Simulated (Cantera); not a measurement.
An adiabatic, constant-pressure homogeneous reactor starts with C2H4 : O2 : N2 = 1 : 1.76 : 6.64 (molar parts), at 1398 K and 1100000 Pa. Integrator tolerance rtol = 1e-08.

Model: GRI-Mech 3.0 (53 species, 325 reactions), integrated in Cantera. GRI-Mech 3.0 was tuned for natural gas; its chemistry of ethylene as a main component is partial and can be far from experiment.

What does this change do: pressure from 1100000 Pa to 100000 Pa?


```json
[
 {"quantity": "time of steepest temperature rise", "before": "16.1 µs", "after": "52.7 µs"},
 {"quantity": "temperature at 4.00 s", "before": "2892 K", "after": "2774 K"},
 {"quantity": "equilibrium temperature", "before": "2892 K", "after": "2774 K"},
 {"quantity": "x(C2H4) at 4.00 s", "before": "<1e-12 (gas-phase equilibrium <1e-12)", "after": "<1e-12 (gas-phase equilibrium <1e-12)"},
 {"quantity": "x(O2) at 4.00 s", "before": "0.000174 (gas-phase equilibrium 0.000174)", "after": "0.000716 (gas-phase equilibrium 0.000716)"},
 {"quantity": "x(H2O) at 4.00 s", "before": "0.105 (gas-phase equilibrium 0.105)", "after": "0.0981 (gas-phase equilibrium 0.0981)"},
 {"quantity": "x(NO) at 4.00 s", "before": "0.00107 (gas-phase equilibrium 0.00107)", "after": "0.00183 (gas-phase equilibrium 0.00183)"},
 {"quantity": "x(HCN) at 4.00 s", "before": "5.37e-7 (gas-phase equilibrium 5.37e-7)", "after": "5.00e-8 (gas-phase equilibrium 5.00e-8)"},
 {"quantity": "x(N2O) at 4.00 s", "before": "1.77e-7 (gas-phase equilibrium 1.77e-7)", "after": "9.05e-8 (gas-phase equilibrium 9.05e-8)"},
 {"quantity": "x(CO2) at 4.00 s", "before": "0.0307 (gas-phase equilibrium 0.0307)", "after": "0.0302 (gas-phase equilibrium 0.0302)"}
]
```

What does this change do: initial temperature 1398 to 1198 K?


| quantity | before | after |
|---|---|---|
| time of steepest temperature rise | 16.1 µs | 1.01 ms |
| temperature at 4.00 s | 2892 K | 2750 K |
| equilibrium temperature | 2892 K | 2750 K |
| x(C2H4) at 4.00 s | <1e-12 (gas-phase equilibrium <1e-12) | <1e-12 (gas-phase equilibrium <1e-12) |
| x(O2) at 4.00 s | 0.000174 (gas-phase equilibrium 0.000174) | 5.90e-5 (gas-phase equilibrium 5.90e-5) |
| x(H2O) at 4.00 s | 0.105 (gas-phase equilibrium 0.105) | 0.107 (gas-phase equilibrium 0.107) |
| x(NO) at 4.00 s | 0.00107 (gas-phase equilibrium 0.00107) | 0.000512 (gas-phase equilibrium 0.000512) |
| x(HCN) at 4.00 s | 5.37e-7 (gas-phase equilibrium 5.37e-7) | 5.42e-7 (gas-phase equilibrium 5.42e-7) |
| x(N2O) at 4.00 s | 1.77e-7 (gas-phase equilibrium 1.77e-7) | 8.43e-8 (gas-phase equilibrium 8.43e-8) |
| x(CO2) at 4.00 s | 0.0307 (gas-phase equilibrium 0.0307) | 0.0320 (gas-phase equilibrium 0.0320) |
